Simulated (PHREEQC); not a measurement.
Part of a PHREEQC output (ion-association model, wateq4f.dat) (species under 1e-09 mol/kgw left out):

```
Initial solution 1.

-----------------------------Solution composition------------------------------

	Elements           Molality       Moles

	Na                7.300e-05   7.300e-05
	S(6)              1.500e-02   1.500e-02
	Zn                1.500e-02   1.500e-02

----------------------------Description of solution----------------------------

                                       pH  =   5.946      Charge balance
                                       pe  =   4.000
                        Activity of water  =   1.000
                 Ionic strength (mol/kgw)  =   3.600e-02
                       Mass of water (kg)  =   1.000e+00
                 Total alkalinity (eq/kg)  =   7.300e-05
                       Temperature (°C)  =  65.00
                  Electrical balance (eq)  =   2.103e-12
 Percent error, 100*(Cat-|An|)/(Cat+|An|)  =   0.00
                               Iterations  =   6
                                  Total H  = 1.110125e+02
                                  Total O  = 5.556629e+01

----------------------------Distribution of species----------------------------

                                               Log       Log       Log    mole V
   Species          Molality    Activity  Molality  Activity     Gamma  cm³/mol

   H+              1.319e-06   1.132e-06    -5.880    -5.946    -0.067      0.00
   OH-             1.295e-07   1.063e-07    -6.888    -6.973    -0.086     (0)
   H2O             5.551e+01   9.996e-01     1.744    -0.000     0.000     18.37
Na            7.300e-05
   Na+             7.115e-05   5.908e-05    -4.148    -4.229    -0.081     (0)
   NaSO4-          1.849e-06   1.545e-06    -5.733    -5.811    -0.078     (0)
S(6)          1.500e-02
   SO4-2           8.703e-03   4.173e-03    -2.060    -2.380    -0.319     (0)
   ZnSO4           5.665e-03   5.712e-03    -2.247    -2.243     0.004     (0)
   Zn(SO4)2-2      3.145e-04   1.477e-04    -3.502    -3.831    -0.328     (0)
   NaSO4-          1.849e-06   1.545e-06    -5.733    -5.811    -0.078     (0)
   HSO4-           1.492e-06   1.237e-06    -5.826    -5.908    -0.081     (0)
Zn            1.500e-02
   Zn+2            8.945e-03   4.451e-03    -2.048    -2.352    -0.303     (0)
   ZnSO4           5.665e-03   5.712e-03    -2.247    -2.243     0.004     (0)
   Zn(SO4)2-2      3.145e-04   1.477e-04    -3.502    -3.831    -0.328     (0)
   ZnOH+           7.560e-05   6.258e-05    -4.122    -4.204    -0.082     (0)
   Zn(OH)2         4.336e-08   4.373e-08    -7.363    -7.359     0.004     (0)

------------------------------Saturation indices-------------------------------

  Phase               SI** log IAP   log K(338 K,   1 atm)

  Bianchite        -2.95     -4.73   -1.78  ZnSO4:6H2O
  Goslarite        -3.06     -4.73   -1.67  ZnSO4:7H2O
  H2(g)           -19.89    -23.20   -3.30  H2
  H2O(g)           -0.60     -0.00    0.60  H2O
  Mirabilite      -11.37    -10.84    0.53  Na2SO4:10H2O
  O2(g)           -31.53    -34.61   -3.08  O2
  Thenardite      -10.61    -10.84   -0.23  Na2SO4
  Zincite(c)        0.30      9.54    9.24  ZnO
  Zincosite        -6.08     -4.73    1.35  ZnSO4
  Zn(OH)2-a        -2.91      9.54   12.45  Zn(OH)2
  Zn(OH)2-b        -2.21      9.54   11.75  Zn(OH)2
  Zn(OH)2-c        -2.66      9.54   12.20  Zn(OH)2
  Zn(OH)2-e        -1.96      9.54   11.50  Zn(OH)2
  Zn(OH)2-g        -2.17      9.54   11.71  Zn(OH)2
  Zn2(OH)2SO4      -2.69      4.81    7.50  Zn2(OH)2SO4
  Zn3O(SO4)2      -13.57      0.08   13.64  ZnO:2ZnSO4
  Zn4(OH)6SO4      -4.51     23.89   28.40  Zn4(OH)6SO4
  ZnMetal         -32.92    -10.35   22.57  Zn
  ZnO(a)           -1.77      9.54   11.31  ZnO
  ZnSO4:H2O        -3.24     -4.73   -1.49  ZnSO4:H2O

**For a gas, SI = log10(fugacity). Fugacity = pressure * phi / 1 atm.
  For ideal gases, phi = 1.
```

Problem. What share of the S does its main species hold, and what mean charge does dissolved S carry?

Solution. SO4-2 holds 58 % of the S; over all its species the charge per S is -1.20.

No solid was allowed to form. Examples of supersaturated solids here: Zincite(c) (slow to form). Others may be too. At this temperature some constants are extrapolated from 25 °C, and those without enthalpy data are left unchanged. Rows of some solids may be left out of the saturation table. The pe isn't typed and stays at its default of 4, so the indices of metals, sulfur and redox gases mean little. Solids whose constants lack an enthalpy keep their 25 °C log K in the table.
